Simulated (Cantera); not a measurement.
Input: 1 mol Fe, 7.2 mol NH₃, 0.74 mol CO, at 6.08 Torr.

Method: chemical equilibrium by Gibbs-energy minimisation in Cantera with the NASA 1993 tables (ideal gas, pure condensed phases). Candidate condensed phases: C, C₆H₆, C₇H₈, C₈H₁₈, Fe, Fe(CO)₅, FeO, Fe(OH)₂, Fe(OH)₃, Fe₂O₃, Fe₃O₄, H₂O; 140 gas species. Condensed phases not in the tables: cementite and carbon dissolved in iron. Equilibrium is a limit: real reactors are often held back by kinetics, nucleation or transport.

x: gas mole fraction; n: condensed amount in mol.

| T (K) | x H₂ | x N₂ | x CO | x Fe | x H₂O | x CH₄ | x H | n C(graphite) | n Fe(α) | n Fe(γ) | n Fe(δ) | n Fe(l) |
|---|---|---|---|---|---|---|---|---|---|---|---|---|
| 750 | 0.696 | 0.245 | 0.0285 | <1e-12 | 0.0146 | 0.0125 | 2.93e-12 | 0.0841 | 1.00 | 0 | 0 | 0 |
| 850 | 0.710 | 0.239 | 0.0463 | <1e-12 | 0.00200 | 0.00239 | 1.92e-10 | 0 | 1.00 | 0 | 0 | 0 |
| 950 | 0.713 | 0.238 | 0.0484 | <1e-12 | 0.000401 | 0.000449 | 5.22e-9 | 0 | 1.00 | 0 | 0 | 0 |
| 1050 | 0.713 | 0.238 | 0.0488 | 1.89e-11 | 0.000107 | 0.000113 | 7.61e-8 | 0 | 1.00 | 0 | 0 | 0 |
| 1150 | 0.713 | 0.238 | 0.0488 | 1.06e-9 | 3.77e-5 | 3.38e-5 | 7.00e-7 | 0 | 1.00 | 0 | 0 | 0 |
| 1250 | 0.713 | 0.238 | 0.0489 | (withheld) | (withheld) | (withheld) | (withheld) | 0 | 0 | 1.00 | 0 | 0 |
| 1350 | 0.713 | 0.238 | 0.0489 | 5.31e-7 | 1.58e-5 | 2.43e-6 | 2.24e-5 | 0 | 0 | 1.000 | 0 | 0 |
| 1450 | 0.713 | 0.238 | 0.0489 | 6.16e-6 | 1.48e-5 | 6.47e-7 | 8.87e-5 | 0 | 0 | 1.000 | 0 | 0 |
| 1550 | 0.713 | 0.238 | 0.0489 | (withheld) | 1.45e-5 | (withheld) | (withheld) | 0 | 0 | 0.999 | 0 | 0 |
| 1650 | 0.712 | 0.238 | 0.0488 | 0.000334 | 1.44e-5 | 6.86e-8 | 0.000852 | 0 | 0 | 0.995 | 0 | 0 |
| 1750 | 0.710 | 0.237 | 0.0487 | 0.00172 | 1.43e-5 | 2.68e-8 | 0.00218 | 0 | 0 | 0 | 0.974 | 0 |
| 1850 | 0.704 | 0.235 | 0.0484 | 0.00723 | 1.42e-5 | 1.15e-8 | 0.00502 | 0 | 0 | 0 | 0 | 0.890 |
| 1950 | 0.686 | 0.231 | 0.0474 | 0.0253 | 1.37e-5 | 5.13e-9 | 0.0106 | 0 | 0 | 0 | 0 | 0.605 |

What belongs in the gaps?


- 1550, x Fe: 5.17e-5
- 1550, x CH₄: 1.97e-7
- 1550, x H: 0.000295
- 1250, x Fe: 3.06e-8
- 1250, x H₂O: 2.00e-5
- 1250, x CH₄: 9.64e-6
- 1250, x H: 4.54e-6
